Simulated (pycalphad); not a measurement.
Computed with pycalphad from the COST 507 light-alloy database (1999), at 1 atm. The database dates from 1999; later assessments differ in places, in temperatures and in the compounds included. Diffusion is slow at the low end, where real alloys seldom reach equilibrium.

Molar enthalpy of Hf-53.2B (at.%) in equilibrium (SER reference):

```
T (°C)  H (kJ/mol)        phases
------  ----------  ------------
3627        115.73        liquid
3427        108.27        liquid
3327        104.54        liquid
3227        100.81        liquid
3027         54.46  liquid + B2M
2827         31.86  liquid + B2M
2627         16.34  B2M + liquid
2427          3.93  B2M + liquid
2227         -6.78  B2M + liquid
2027        -27.15      BM + B2M
1927        -30.62      BM + B2M
1827        -34.04      BM + B2M
1627        -40.73      BM + B2M
1427        -47.21      BM + B2M
1227        -53.48      BM + B2M
1027        -59.52      BM + B2M
827         -65.32      BM + B2M
627         -70.84      BM + B2M
427         -76.04      BM + B2M
227         -80.84      BM + B2M
```

Cooling from 3227 °C to 2027 °C, across the freezing range, releases 128.0 kJ/mol, or 1430 J/g. The slope is 37 J/(mol K) in the liquid and 35 J/(mol K) just below the solidus, where it includes any heat of precipitation. Liquidus 3220 °C, solidus 2104 °C. Changes were sought between steps of 100 K, so a narrower field can be missed.

Database names, with the compositions (at.%) that they take in these runs: B2M: B 67 Hf 33; BM: Hf 50 B 50.
